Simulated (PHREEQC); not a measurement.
Consider water at 25 °C with 0.0068 mol/kgw CaSO4 and 7.04e-05 mol/kgw NaF. Closed to the air; pH follows from the charge balance.

Computed with PHREEQC (ion-association model, phreeqc.dat).

**Question.** Give the saturation index SI = log(IAP/K) of Fluorite (CaF2), Gypsum (CaSO4:2H2O), before anything precipitates. Which could form?

**Answer.** Fluorite -0.35; Gypsum -0.46. All of them are undersaturated. (pH 7.05.)
